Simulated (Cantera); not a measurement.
Source: NASA polynomial tables (part measured, part estimated), evaluated in Cantera. Values are per mole of reaction as written; species without (g) are pure solids or liquids, kept so even where they would boil at 1 bar.

4 HBO2(g) ⇌ O2(g) + 2 B2O3(g) + 4 H(g), with ΔH° = 1442.8 kJ and ΔS° = 273.2 J/K at 300 K.

Q: How far is the shortcut ΔG° ≈ ΔH°(300 K) − T·ΔS°(300 K) from the full temperature-dependent value at 675, 825, 975, 1125, 1275, 1425, 1575, 1725 K?

A: 
```tsv
T (K)	shortcut (kJ)	full (kJ)	difference (kJ)	difference in log10 K
675	1258.4	1246.0	12.3	-0.96
825	1217.4	1195.9	21.5	-1.36
975	1176.4	1144.3	32.1	-1.72
1125	1135.4	1091.7	43.7	-2.03
1275	1094.5	1038.4	56.1	-2.30
1425	1053.5	984.3	69.2	-2.53
1575	1012.5	929.8	82.7	-2.74
1725	971.6	874.9	96.7	-2.93
```
The shortcut ignores the heat-capacity change of the reaction.
